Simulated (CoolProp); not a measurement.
A simple Rankine cycle with R1234yf: condensing at 308.15 K, boiler at 2.82 MPa, turbine inlet 398.7 K, turbine efficiency 0.6, pump efficiency 0.6, no recuperator. Each further row changes one setting.

Model: reference Helmholtz-energy equation of state, Lemmon 2022, in CoolProp.

| case | thermal efficiency (%) | net work (kJ/kg) | heat in (kJ/kg) | turbine exit temperature (K) | volume ratio over the turbine |
|---|---|---|---|---|---|
| as stated | 5.9 | 12.5 | 212 | 365.7 | 3.49 |
| condensing temperature 300.15 K | 6.9 | 15.3 | 223 | 361.1 | 4.35 |
| boiler pressure 1.97 MPa | 4.4 | 9.85 | 223 | 378.6 | 2.29 |
| turbine efficiency 0.5 | 4.7 | 9.92 | 212 | 368.1 | 3.52 |
